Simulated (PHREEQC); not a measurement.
Synthetic water in mg/kgw, 52 °C, pH 3.57, pe 11: Na 2240; K 919; Ca 52.1; Mg 125; Cl 1670; S(6) as SO4 4210; Zn 34.5; Sr 2.9; B 0.233; Al 2.49; Cu(2) 46.1; Fe(3) 2.41.

Cl is adjusted to close the charge balance.
Valence states are taken as typed.

Model: ion-association model, wateq4f.dat, run in PHREEQC.

Question: Give the saturation index SI = log(IAP/K) of Goslarite (ZnSO4:7H2O), Boehmite (AlOOH), Hematite (Fe2O3), Goethite (FeOOH), Cu(OH)2 (Cu(OH)2), Epsomite (MgSO4:7H2O), Mirabilite (Na2SO4:10H2O), before anything precipitates. Which could form?

Answer: Goslarite -4.37; Boehmite -2.12; Hematite +12.50; Goethite +5.19; Cu(OH)2 -4.47; Epsomite -3.19; Mirabilite -4.40. Supersaturated: Hematite, Goethite. (pH 3.57.)

Away from 25 °C the constants follow the database's enthalpies or fits; those with neither stay at their 25 °C values.
